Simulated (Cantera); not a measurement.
Cantera run:

```python
import numpy as np
import cantera as ct

gas_names = [...]  # 151 gases of nasa_gas.yaml made of C, H, N, O, Si
cond_names = """
    C(gr) C6H6(L) C7H8(L) C8H18(L),n-octa H2O(s) H2O(L) Si(cr) Si(L) SiC(b) SiO2(Lqz) SiO2(hqz) SiO2(L)
    Si2N2O(s) Si3N4(a)
""".split()


# ... load() reads the species with a 1 bar reference pressure and builds the phases ...
atoms = {
    'SiC': {'Si': 1, 'C': 1},
    'H2O': {'H': 2, 'O': 1},
    'N2': {'N': 2},
}
top_T = {'C(gr)': 4500, 'SiC(b)': 3050, 'Si2N2O(s)': 2100, 'Si3N4(a)': 2400}  # K; cautious upper limits of use, not melting points


# ... equilibrate(T, P, feed) seeds the gas with the atoms and calls Mixture.equilibrate('TP', solver="vcs", rtol=1e-11, max_steps=5000) ...
results = []
P = 160  # Pa
for T in [1048, 1148, 1248, 1348, 1448, 1548, 1648, 1748, 1848, 1948, 2048]:
    for m in [1.2, 2, 3.3, 5.7, 9.6, 16, 28, 47, 80]:
        feed = {'SiC': 1, 'H2O': 3.6, 'N2': m}  # mol
        mix = equilibrate(T, P, feed)
        results.append((T, P, feed, dict(zip(mix.species_names, mix.species_moles))))

for T, P, feed, n in results:
    print(f"{T:7g} {feed['N2']:10.4g}  " + (" + ".join(c for c in cond_names if n.get(c, 0) > 1e-12) or "gas only"))
```

Result:

```
   1048        1.2  SiO2(hqz)
   1048          2  SiO2(hqz)
   1048        3.3  SiO2(hqz)
   1048        5.7  SiO2(hqz)
   1048        9.6  SiO2(hqz)
   1048         16  SiO2(hqz)
   1048         28  SiO2(hqz)
   1048         47  SiO2(hqz)
   1048         80  SiO2(hqz)
   1148        1.2  SiO2(hqz)
   1148          2  SiO2(hqz)
   1148        3.3  SiO2(hqz)
   1148        5.7  SiO2(hqz)
   1148        9.6  SiO2(hqz)
   1148         16  SiO2(hqz)
   1148         28  SiO2(hqz)
   1148         47  SiO2(hqz)
   1148         80  SiO2(hqz)
   1248        1.2  SiO2(hqz)
   1248          2  SiO2(hqz)
   1248        3.3  SiO2(hqz)
   1248        5.7  SiO2(hqz)
   1248        9.6  SiO2(hqz)
   1248         16  SiO2(hqz)
   1248         28  SiO2(hqz)
   1248         47  SiO2(hqz)
   1248         80  SiO2(hqz)
   1348        1.2  SiO2(hqz)
   1348          2  SiO2(hqz)
   1348        3.3  SiO2(hqz)
   1348        5.7  SiO2(hqz)
   1348        9.6  SiO2(hqz)
   1348         16  SiO2(hqz)
   1348         28  SiO2(hqz)
   1348         47  SiO2(hqz)
   1348         80  SiO2(hqz)
   1448        1.2  SiO2(hqz)
   1448          2  SiO2(hqz)
   1448        3.3  SiO2(hqz)
   1448        5.7  SiO2(hqz)
   1448        9.6  SiO2(hqz)
   1448         16  SiO2(hqz)
   1448         28  SiO2(hqz)
   1448         47  SiO2(hqz)
   1448         80  SiO2(hqz)
   1548        1.2  SiO2(hqz)
   1548          2  SiO2(hqz)
   1548        3.3  SiO2(hqz)
   1548        5.7  SiO2(hqz)
   1548        9.6  SiO2(hqz)
   1548         16  SiO2(hqz)
   1548         28  SiO2(hqz)
   1548         47  SiO2(hqz)
   1548         80  SiO2(hqz)
   1648        1.2  SiO2(hqz)
   1648          2  SiO2(hqz)
   1648        3.3  SiO2(hqz)
   1648        5.7  SiO2(hqz)
   1648        9.6  SiO2(hqz)
   1648         16  SiO2(hqz)
   1648         28  SiO2(hqz)
   1648         47  SiO2(hqz)
   1648         80  SiO2(hqz)
   1748        1.2  SiO2(L)
   1748          2  SiO2(L)
   1748        3.3  SiO2(L)
   1748        5.7  SiO2(L)
   1748        9.6  SiO2(L)
   1748         16  SiO2(L)
   1748         28  SiO2(L)
   1748         47  SiO2(L)
   1748         80  SiO2(L)
   1848        1.2  SiO2(L)
   1848          2  SiO2(L)
   1848        3.3  SiO2(L)
   1848        5.7  SiO2(L)
   1848        9.6  SiO2(L)
   1848         16  SiO2(L)
   1848         28  SiO2(L)
   1848         47  SiO2(L)
   1848         80  SiO2(L)
   1948        1.2  SiO2(L)
   1948          2  SiO2(L)
   1948        3.3  SiO2(L)
   1948        5.7  SiO2(L)
   1948        9.6  SiO2(L)
   1948         16  SiO2(L)
   1948         28  SiO2(L)
   1948         47  gas only
   1948         80  gas only
   2048        1.2  SiO2(L)
   2048          2  gas only
   2048        3.3  gas only
   2048        5.7  gas only
   2048        9.6  gas only
   2048         16  gas only
   2048         28  gas only
   2048         47  gas only
   2048         80  gas only
```

Method: chemical equilibrium by Gibbs-energy minimisation in Cantera with the NASA 1993 tables (ideal gas, pure condensed phases). The tables hold silica as quartz up to 1696 K and as liquid above; real silica turns to tridymite and cristobalite and melts near 1996 K.
